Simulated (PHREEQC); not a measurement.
A PHREEQC input (ion-association model, wateq4f.dat):

```
SOLUTION 1
  temp 69
  units mg/L
  pH 5.89
  pe 11.7
  Na 4.2
  K 0.497 charge
  Ca 1.96
  Mg 0.167
  Cl 1.49
  S(6) 0.749 as SO4
  Alkalinity 14.8 as HCO3
  Sr 0.203
  Pb 0.0225
  Ni 0.0204
END
USE solution 1
EQUILIBRIUM_PHASES 1
  Celestite 0 0
  CO2(g) -2 10
END
```

The run finishes without an error or a warning.

Its last state differs from that of the intended input:

```json
[
 {"quantity": "ionic strength (mol/kgw)", "as run": "0.000365", "intended": "0.000371"},
 {"quantity": "KSO4- (mol/kgw)", "as run": "3.73e-11", "intended": "1.21e-9"}
]
```

Question: One thing in the input isn't as intended. What explains the difference?

Answer: Several could match; the one computed here: The fault: charge balance asked on the minor ion K. The line should read `K 0.497` where the input has `K 0.497 charge`.
